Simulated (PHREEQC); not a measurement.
3.1 g of hydrous ferric oxide (600 m²/g; 0.2 weak and 0.005 strong sites per Fe, Dzombak-Morel constants, diffuse double layer) in 1 kg of water with 0.001 mol/kgw of an inert sodium salt and 0.0013 mol ZnCl2, 0.00069 mol NaAsO2 and 1.2e-05 mol PbCl2, at 25 °C; the pH is set by adding NaOH or the inert anion's acid. No oxygen is let in. The system is closed to CO2. Nothing may precipitate in this run.

The series has 13 steps of pH, from 3 to 9.

Equilibrium calculation in PHREEQC: ion-association model, wateq4f.dat.

Problem. Near which pH is half of the Zn sorbed, and on which side is more sorbed?

Solution. Near pH 6.2, with more sorbed at higher pH.

Problem. Near which pH is half of the Pb sorbed, and on which side is more sorbed?

Solution. Near pH 3.3, with more sorbed at higher pH.

Problem. At which pH does the surface charge pass through zero?

Solution. Near pH 8.6.

The oxide is taken as insoluble; below pH 4 it would dissolve.
